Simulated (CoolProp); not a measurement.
The fluid at 244 K and 0.588 MPa (liquid) is heated at constant pressure to 341.7 K. The same conditions are run with several fluids, on thermodynamics alone (safety and materials aside).

Computed with CoolProp (reference Helmholtz-energy equation of state of each fluid (R507A: Lemmon 2003; acetone: Lemmon 2006; dodecamethylpentasiloxane (MD3M): Thol 2019; R113: Marx 1992; ethylbenzene: Zhou 2012)). Blends and air are pseudo-pure fits.

Problem. Rank R507A, acetone, dodecamethylpentasiloxane (MD3M), R113, ethylbenzene by heat (kJ/kg), highest first.

Solution. R507A (268), acetone (209), ethylbenzene (169), dodecamethylpentasiloxane (MD3M) (165), R113 (89.3)

```
fluid                             final phase  final density (kg/m³)
--------------------------------  -----------  ---------------------
R507A                                     gas                   21.8
acetone                                liquid                    735
dodecamethylpentasiloxane (MD3M)       liquid                    829
R113                                   liquid                   1460
ethylbenzene                           liquid                    824
```
